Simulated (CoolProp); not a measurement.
CF3OCH3 (HFE-143m) along the isobar 7200 kPa: density (kg/m³) from the reference equation and from simpler models built on Tc = 377.9 K, pc = 3645 kPa, ω = 0.289; each cubic takes its own stable root.

Computed with CoolProp (reference Helmholtz-energy equation of state, Akasaka 2012).

```tsv
T (K)	phase	reference	van der Waals	Redlich-Kwong	Soave-Redlich-Kwong	Peng-Robinson
311.3	liquid	1087	645.2	883.5	916.7	1034
326.9	liquid	1037	623.6	839.3	869.1	979.6
342.4	liquid	983.0	600.4	791.6	815.8	917.8
357.9	liquid	921.4	575.2	739.1	755.3	846.7
373.4	liquid	848.9	547.7	680.8	685.2	763.5
389	supercritical	758.2	517.0	614.9	602.3	664.4
404.5	supercritical	638.6	482.7	541.2	506.9	550.9
420	supercritical	497.3	444.2	462.0	411.2	440.6
```
